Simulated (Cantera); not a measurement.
A closed system holds: 1 mol CHF3, 0.031 mol CH4, 0.52 mol H2, equilibrated at 2300 °C and 0.120 Torr.

Cantera equilibrium calculation (NASA polynomials, part measured and part estimated; ideal gas, pure solids and liquids). Rates play no part.

```json
[
 {"species": "H", "before": "0.0408", "after": "0.706"},
 {"species": "HF", "before": "0.642", "after": "0.205"},
 {"species": "H2", "before": "0.000226", "after": "0.0677"},
 {"species": "F", "before": "0.291", "after": "0.00539"},
 {"species": "CF", "before": "0.0118", "after": "0.000219"},
 {"species": "CF2", "before": "0.000940", "after": "3.22e-7"},
 {"species": "C2H2 (acetylene)", "before": "3.29e-6", "after": "0.000987"},
 {"species": "C2H", "before": "4.97e-5", "after": "0.000860"},
 {"species": "C2", "before": "0.000874", "after": "0.000874"},
 {"species": "C5", "before": "3.79e-5", "after": "3.79e-5"},
 {"species": "C3", "before": "0.00936", "after": "0.00936"},
 {"species": "C(graphite), mol", "before": "0.886", "after": "0.509"}
]
```
Gas species are given as mole fractions.

### Question
Name the change that produced these shifts.
(A) pressure from 0.120 Torr to 750 Torr
(B) H2 from 0.52 to 6.9 mol
(C) H2 from 0.52 to 1.1 mol
(D) pressure from 0.120 Torr to 0.0143 Torr

### Answer
B, H2 from 0.52 to 6.9 mol
